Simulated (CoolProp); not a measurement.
The fluid at 293.15 K and 0.179 MPa flows at 1.2 m/s in a round tube of 6 mm bore and 0.25 µm roughness, fully developed (64/Re and Nu = 3.66 if laminar; Colebrook and Gnielinski if turbulent). The same conditions are run with several fluids, on thermodynamics alone (safety and materials aside).

Model: reference Helmholtz-energy equation of state of each fluid (R507A: Lemmon 2003; sulfur hexafluoride: Guder 2009; R1234ze(E): Thol 2016; oxygen: Schmidt 1985), in CoolProp. Blends and air are pseudo-pure fits.

```json
[
 {"fluid": "R507A", "Reynolds number": "…", "Darcy friction factor": "…", "pressure drop (Pa/m)": "34.7", "heat-transfer coefficient (W/(m² K))": "33.8", "mass flow (kg/h)": "0.916"},
 {"fluid": "sulfur hexafluoride", "Reynolds number": "5260", "Darcy friction factor": "0.0369", "pressure drop (Pa/m)": "48.5", "heat-transfer coefficient (W/(m² K))": "37.4", "mass flow (kg/h)": "…"},
 {"fluid": "R1234ze(E)", "Reynolds number": "…", "Darcy friction factor": "0.0370", "pressure drop (Pa/m)": "39.0", "heat-transfer coefficient (W/(m² K))": "39.5", "mass flow (kg/h)": "…"},
 {"fluid": "oxygen", "Reynolds number": "…", "Darcy friction factor": "0.0766", "pressure drop (Pa/m)": "21.6", "heat-transfer coefficient (W/(m² K))": "15.8", "mass flow (kg/h)": "0.287"}
]
```

Q: What belongs in the gaps?

A: 
- R507A, Reynolds number: 4500
- R507A, Darcy friction factor: 0.0386
- sulfur hexafluoride, mass flow (kg/h): 1.34
- R1234ze(E), Reynolds number: 5200
- R1234ze(E), mass flow (kg/h): 1.07
- oxygen, Reynolds number: 835

Transport values come from each fluid's own correlations; those of R1234ze(E) are estimates that may be off by 10 % or more.
